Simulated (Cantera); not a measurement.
What does this Cantera script print?

```python
import numpy as np
import cantera as ct

gas_names = """
    F FO FO2 F2 F2O FS2F,fluorodisu H HF HNO HNO2 HNO3 HOF HO2 HSO3F H2 H2F2 H2O H2O2 H2S H2SO4 H3F3
    H4F4 H5F5 H6F6 H7F7 N NF NF2 NF3 NH NH2 NH3 NH2OH NO NO2 NO3 N2 N2H2 N2H4 N2O O OH O2 O3 S SF SF2
    SF3 SF4 SF5 SF6 SH SN SO SOF2 SO2 SO2F2 SO3 S2 S2F2,thiothiony S2O S8
""".split()
cond_names = """
    H2O(s) H2O(L) H2SO4(L) S(cr1) S(cr2) S(L)
""".split()


def load(file, names, dense=False):
    # The tables refer to 1 bar. Condensed volumes are neglected.
    table = {s.name: s for s in ct.Species.list_from_file(file)}
    out = []
    for n in names:
        d = dict(table[n].input_data)
        d["thermo"] = dict(d["thermo"], **{"reference-pressure": 1e5})
        if dense:
            d["equation-of-state"] = {"model": "constant-volume", "density": "1e6 g/cm^3"}
        out.append(ct.Species.from_dict(d))
    return out


gas = ct.Solution(thermo="ideal-gas", species=load("nasa_gas.yaml", gas_names))
cond = {s.name: ct.Solution(thermo="fixed-stoichiometry", species=[s], name=s.name)
        for s in load("nasa_condensed.yaml", cond_names, dense=True)}
atoms = {
    'NF3': {'N': 1, 'F': 3},
    'SO2': {'S': 1, 'O': 2},
    'H2': {'H': 2},
}
top_T = {}  # K; cautious upper limits of use, not melting points


def equilibrate(T, P, feed):
    n = {}
    for name, mol in feed.items():
        for a, k in atoms[name].items():
            n[a] = n.get(a, 0.0) + k * mol
    gas.TPX = T, P, n
    mass = sum(n.values()) * gas.mean_molecular_weight
    gas.equilibrate("TP")
    valid = [c for c in cond.values() if c.min_temp <= T <= top_T.get(c.name, c.max_temp)]
    mix = ct.Mixture([(gas, mass / gas.mean_molecular_weight)] + [(c, 0.0) for c in valid])
    mix.T, mix.P = T, P
    mix.equilibrate("TP", solver="vcs", rtol=1e-11, max_steps=5000)
    return mix


results = []
feed = {'NF3': 1, 'SO2': 0.17, 'H2': 0.61}  # mol
P = 13332.2  # Pa
for T in [2700, 2750, 2800, 2850, 2900, 2950, 3000, 3050, 3100, 3150, 3200, 3250]:
    mix = equilibrate(T, P, feed)
    results.append((T, P, feed, dict(zip(mix.species_names, mix.species_moles))))

top = {s: max(r[3][s] / sum(r[3][g] for g in gas_names) for r in results) for s in gas_names}
cols = sorted((s for s in top if top[s] > 0.0001), key=lambda s: -top[s])[:6]
seen = [c for c in cond_names if any(r[3].get(c, 0) > 1e-12 for r in results)]
print("log10 of partial pressures in bar; condensed amounts in mol")
print(f"{'T/K':>10s}" + "".join(f"{s[:9]:>10s}" for s in cols + seen))
for T, P, feed, n in results:
    ng = sum(n[g] for g in gas_names)
    print(f"{T:10.4g}" + "".join(f"{np.log10(max(n[s] / ng * P / 1e5, 1e-99)):10.3f}" for s in cols)
          + "".join(f"{n.get(c, 0):10.4g}" for c in seen))
```

Result:

```
log10 of partial pressures in bar; condensed amounts in mol
       T/K         F        HF        N2         O       SO2        SO
      2700    -1.196    -1.359    -1.750    -2.988    -2.445    -2.687
      2750    -1.198    -1.361    -1.752    -2.884    -2.489    -2.640
      2800    -1.199    -1.362    -1.754    -2.785    -2.540    -2.600
      2850    -1.200    -1.364    -1.756    -2.693    -2.599    -2.568
      2900    -1.202    -1.366    -1.758    -2.608    -2.666    -2.544
      2950    -1.203    -1.368    -1.760    -2.529    -2.741    -2.528
      3000    -1.205    -1.370    -1.762    -2.456    -2.826    -2.520
      3050    -1.206    -1.373    -1.765    -2.390    -2.921    -2.522
      3100    -1.208    -1.376    -1.767    -2.330    -3.026    -2.533
      3150    -1.209    -1.379    -1.770    -2.277    -3.142    -2.553
      3200    -1.211    -1.383    -1.772    -2.229    -3.269    -2.582
      3250    -1.212    -1.388    -1.775    -2.188    -3.406    -2.620
```

Equilibrium computed with Cantera from the NASA thermochemical tables; the gas is ideal and each condensed phase is pure. The tables' values for SOF2 are old estimates; treat these amounts as uncertain.
